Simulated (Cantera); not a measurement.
Charge: 1 mol TiN, a varied amount of Cl2, equilibrated at 1400 K and 8400 Pa.

Cantera equilibrium calculation (NASA polynomials, part measured and part estimated; ideal gas, pure solids and liquids). Candidate condensed phases: Ti, TiCl2, TiCl3, TiCl4, TiN; 9 gas species. TiN: taken at fixed stoichiometry. Kinetics and transport are ignored.

Q: Which condensed phases are stable at each of these points (n(Cl2) (mol)): 0.94, 2.2, 3.4, 4.6, 5.8, 7, 8.3, 9.5, 11, 12, 13, 14?

A: 
```tsv
n(Cl2) (mol)	condensed phases	Ti condensed (%)
0.94	TiN(s)	50.0
2.2	gas only	0.0
3.4	gas only	0.0
4.6	gas only	0.0
5.8	gas only	0.0
7	gas only	0.0
8.3	gas only	0.0
9.5	gas only	0.0
11	gas only	0.0
12	gas only	0.0
13	gas only	0.0
14	gas only	0.0
```

At 0.94 mol Cl2 the condensed part is TiN(s). From 2.2 mol Cl2 to 14 mol Cl2 nothing is condensed.
